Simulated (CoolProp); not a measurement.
A single-stage vapour-compression cycle with the fluid: evaporating at 282.15 K (dew point), condensing at 331.15 K (bubble point), superheat 10 K, subcooling 8 K, compressor efficiency 0.8, no pressure losses. The same conditions are run with several fluids, on thermodynamics alone (safety and materials aside).

Values from CoolProp's reference Helmholtz-energy equation of state of each fluid (chloromethane (R40): Thol 2014; R141b: Lemmon 2006; R227EA: Lemmon 2016; R124: de Vries 1995; 1-butene: Lemmon 2005; R22: Kamei 1995).

Problem. Rank chloromethane (R40), R141b, R227EA, R124, 1-butene, R22 by cooling COP, highest first.

Solution. R141b (4.13), 1-butene (3.97), chloromethane (R40) (3.91), R124 (3.83), R22 (3.68), R227EA (3.52)

```
fluid                pressure ratio  discharge temperature (K)  refrigerating effect (kJ/kg)  volumetric capacity (kJ/m³)
-------------------  --------------  -------------------------  ----------------------------  ---------------------------
chloromethane (R40)            3.86                      399.0                           335                         2630
R141b                          5.57                      355.2                           193                          396
R227EA                         4.15                      333.0                          79.3                         1640
R124                           4.20                      343.6                           116                         1580
1-butene                       4.09                      347.7                           297                         1290
R22                            3.52                      369.9                           153                         4050
```
